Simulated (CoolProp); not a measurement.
R1123 at 205 K and 10.1 MPa is throttled through a valve to 3.91 MPa with no heat exchange. Each further row changes one setting.

Values from CoolProp's reference Helmholtz-energy equation of state, Akasaka 2020.

| case | temperature change (K) | final density (kg/m³) |
|---|---|---|
| as stated | +2.0 | 1370 |
| outlet pressure 1.17 MPa | +2.9 | 1360 |
| outlet pressure 5.08 MPa | +1.7 | 1370 |
